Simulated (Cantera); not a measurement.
**Silicon etching in halogen gases: Si + HBr + N2**

Input: 1 mol Si, 1.9 mol HBr, 0.24 mol N2, held at 59.3 Torr.

These are equilibrium values from Cantera (NASA tables, ideal gas, pure condensed phases), not measurements of a reactor. Candidate condensed phases: Br2, Si, Si3N4; 28 gas species. N2 is the only nitrogen source here; it is nearly inert below about 1500 K, so the nitride shown seldom forms there in practice. Mutual solubility and eutectic melting of coexisting phases are not modelled. The tables' values for SiBr3 are old estimates; treat these amounts as uncertain. Kinetics and transport are ignored.

From 700 K to 1200 K the condensed part is Si(s) + Si3N4(s). The main Si-bearing gas is SiBr4 throughout. The share of Si in condensed phases is highest at 1100 K (53.5 %) and lowest at 700 K (52.0 %).

```json
[
 {"T (K)": "700", "x H2": "0.661", "x SiBr4": "0.323", "x HBr": "0.00164", "x SiBr2": "1.45e-6", "x SiHBr3": "0.0141", "x SiBr3": "8.36e-6", "x SiH2Br2": "0.000284", "n Si(s)": "0.160", "n Si3N4(s)": "0.120"},
 {"T (K)": "750", "x H2": "0.659", "x SiBr4": "0.322", "x HBr": "0.00347", "x SiBr2": "8.27e-6", "x SiHBr3": "0.0150", "x SiBr3": "2.88e-5", "x SiH2Br2": "0.000324", "n Si(s)": "0.161", "n Si3N4(s)": "0.120"},
 {"T (K)": "800", "x H2": "0.657", "x SiBr4": "0.320", "x HBr": "0.00664", "x SiBr2": "3.79e-5", "x SiHBr3": "0.0158", "x SiBr3": "8.48e-5", "x SiH2Br2": "0.000362", "n Si(s)": "0.161", "n Si3N4(s)": "0.120"},
 {"T (K)": "850", "x H2": "0.653", "x SiBr4": "0.318", "x HBr": "0.0117", "x SiBr2": "0.000144", "x SiHBr3": "0.0164", "x SiBr3": "0.000219", "x SiH2Br2": "0.000396", "n Si(s)": "0.163", "n Si3N4(s)": "0.120"},
 {"T (K)": "900", "x H2": "0.648", "x SiBr4": "0.315", "x HBr": "0.0194", "x SiBr2": "0.000470", "x SiHBr3": "0.0169", "x SiBr3": "0.000506", "x SiH2Br2": "0.000426", "n Si(s)": "0.165", "n Si3N4(s)": "0.120"},
 {"T (K)": "950", "x H2": "0.640", "x SiBr4": "0.310", "x HBr": "0.0302", "x SiBr2": "0.00135", "x SiHBr3": "0.0172", "x SiBr3": "0.00106", "x SiH2Br2": "0.000451", "n Si(s)": "0.168", "n Si3N4(s)": "0.120"},
 {"T (K)": "1000", "x H2": "0.629", "x SiBr4": "0.303", "x HBr": "0.0448", "x SiBr2": "0.00345", "x SiHBr3": "0.0173", "x SiBr3": "0.00206", "x SiH2Br2": "0.000469", "n Si(s)": "0.171", "n Si3N4(s)": "0.120"},
 {"T (K)": "1050", "x H2": "0.615", "x SiBr4": "0.292", "x HBr": "0.0635", "x SiBr2": "0.00799", "x SiHBr3": "0.0172", "x SiBr3": "0.00370", "x SiH2Br2": "0.000479", "n Si(s)": "0.174", "n Si3N4(s)": "0.120"},
 {"T (K)": "1100", "x H2": "0.597", "x SiBr4": "0.277", "x HBr": "0.0861", "x SiBr2": "0.0169", "x SiHBr3": "0.0167", "x SiBr3": "0.00620", "x SiH2Br2": "0.000479", "n Si(s)": "0.175", "n Si3N4(s)": "0.120"},
 {"T (K)": "1150", "x H2": "0.574", "x SiBr4": "0.255", "x HBr": "0.112", "x SiBr2": "0.0330", "x SiHBr3": "0.0158", "x SiBr3": "0.00967", "x SiH2Br2": "0.000465", "n Si(s)": "0.172", "n Si3N4(s)": "0.120"},
 {"T (K)": "1200", "x H2": "0.546", "x SiBr4": "0.226", "x HBr": "0.140", "x SiBr2": "0.0593", "x SiHBr3": "0.0144", "x SiBr3": "0.0140", "x SiH2Br2": "0.000436", "n Si(s)": "0.162", "n Si3N4(s)": "0.120"}
]
```
x: gas mole fraction; n: condensed amount in mol.
